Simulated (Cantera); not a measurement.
A closed system holds: 1 mol Si(CH₃)₄, a varied amount of H₂, equilibrated at 503 Torr.

Method: chemical equilibrium by Gibbs-energy minimisation in Cantera with the NASA 1993 tables (ideal gas, pure condensed phases). Candidate condensed phases: C, C₆H₆, C₇H₈, C₈H₁₈, Si, SiC; 87 gas species. Kinetics and transport are ignored.

Stable condensed phases, one row left out:

```
T in °C \ n(H₂) in mol
         9.3  14  20  29  42  62  90 130 190 280 410 600 870
   2027    A   A   A   A   A   A   A   A   A   A   B   B   B
   1977    A   A   A   A   A   A   A   A   A   A   A   B   B
   1877    A   A   A   A   A   A   A   A   A   A   A   A   B
   1827    A   A   A   A   A   A   A   A   A   A   A   A   A
   1777    A   A   A   A   A   A   A   A   A   A   A   A   A
   1727    A   A   A   A   A   A   A   A   A   A   A   A   A
   1677    A   A   A   A   A   A   A   A   A   A   A   A   A
   1627    A   A   A   A   A   A   A   A   A   A   A   A   A
   1577    A   A   A   A   A   A   A   A   A   A   A   A   A
   1527    A   A   A   A   A   A   A   A   A   A   A   A   A
   1477    A   A   A   A   A   A   A   A   A   A   A   A   A
   1427    A   A   A   A   A   A   A   A   A   A   A   A   A
```

A: C + SiC; B: SiC.

Question: Give the row for 1927 °C.

Answer: 9.3: C + SiC; 14: C + SiC; 20: C + SiC; 29: C + SiC; 42: C + SiC; 62: C + SiC; 90: C + SiC; 130: C + SiC; 190: C + SiC; 280: C + SiC; 410: C + SiC; 600: SiC; 870: SiC.
